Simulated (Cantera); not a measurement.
Equilibrium for titanium nitride, carbide and oxide coatings: Ti + C3H8 + N2

Feed: 1 mol Ti, 0.29 mol C3H8, 110 mol N2, at 65.0 Pa.

These are equilibrium values from Cantera (NASA tables, ideal gas, pure condensed phases), not measurements of a reactor. Candidate condensed phases: C, C6H6, C7H8, C8H18, Ti, TiC, TiN; 93 gas species. Mutual solubility and eutectic melting of coexisting phases are not modelled. TiN, TiC: taken at fixed stoichiometry. Condensed phases not in the tables: solid solutions among these carbides, nitrides and lower oxides. Equilibrium is a limit: real reactors are often held back by kinetics, nucleation or transport.

From 1548 K to 2048 K the condensed part is TiC(s) + TiN(s). At 2148 K the condensed part is TiC(s).

```tsv
T (K)	log p N2	log p H	log p H2	log p Ti	log p HCN	log p CN	n TiC(s)	n TiN(s)
1548	-3.19	-7.10	-5.17	-13.34	-7.72	-11.87	0.867	0.133
1648	-3.19	-6.64	-5.18	-11.71	-7.76	-11.28	0.867	0.133
1748	-3.19	-6.24	-5.19	-10.27	-7.79	-10.76	0.867	0.133
1848	-3.19	-5.88	-5.21	-8.99	-7.82	-10.29	0.867	0.133
1948	-3.19	-5.58	-5.26	-7.85	-7.87	-9.87	0.868	0.130
2048	-3.19	-5.33	-5.36	-6.82	-7.93	-9.49	0.868	0.106
2148	-3.19	-5.14	-5.51	-6.11	-7.80	-8.91	0.867	0
```
log p: log10 of the partial pressure in bar; n: condensed amount in mol.
